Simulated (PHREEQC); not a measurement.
Consider water at 25 °C with 0.0052 mol CuSO4 and 0.00077 mol MgSO4 per kg of water. Closed to the air; pH follows from the charge balance.

Equilibrium calculation in PHREEQC: ion-association model, wateq4f.dat.

Each row changes one thing in this solution. No solid was allowed to form.

```csv
case,pH,ionic strength (mol/kgw),SO4-2 (mol/kgw),Mg+2 (mol/kgw),MgSO4 (mol/kgw),HSO4- (mol/kgw),SI of Epsomite (MgSO4:7H2O),SI of Brucite (Mg(OH)2)
as made,5.03,0.0179,0.00447,0.000559,0.000211,2.79e-6,-3.90,-10.26
MgSO4 from 0.00077 to 0.000154 mol/kgw,5.02,0.0163,0.00408,0.000113,4.06e-5,2.64e-6,[?],-10.96
0.00039 mol/kgw HF added,3.66,0.0181,0.00443,0.000556,0.000207,6.37e-5,-3.91,-12.99
temperature from 25 to 10 °C,5.15,0.0184,0.00459,0.000610,0.000160,1.59e-6,-3.74,-11.02
CuSO4 from 0.0052 to 0.00572 mol/kgw,5.01,0.0192,0.00481,0.000552,0.000218,3.09e-6,-3.89,-10.31
CuSO4 replaced by (NH4)2SO4 at the same molality,5.73,0.0169,0.00532,0.000527,0.000243,6.55e-7,-3.84,-8.86
temperature from 25 to 45 °C,4.82,0.0173,0.00432,0.000487,[?],6.92e-6,-4.12,-9.49
0.00069 mol/kgw H2SO4 added,3.02,0.0191,0.00481,0.000552,0.000218,0.000302,-3.89,-14.29
0.0068 mol/kgw LiOH added,7.36,0.0188,0.00551,0.000528,0.000241,1.57e-8,-3.85,-5.61
```

Question: Some entries are withheld; supply them.

Answer: 
- MgSO4 from 0.00077 to 0.000154 mol/kgw, SI of Epsomite (MgSO4:7H2O): -4.62
- temperature from 25 to 45 °C, MgSO4 (mol/kgw): 0.000283

Some of these states are supersaturated (in Antlerite, Brochantite, Tenorite (slow to form), for instance). Constants without temperature data keep their 25 °C values here. The database's constant for dissolved Cu(OH)2 is higher than later reviews accept.
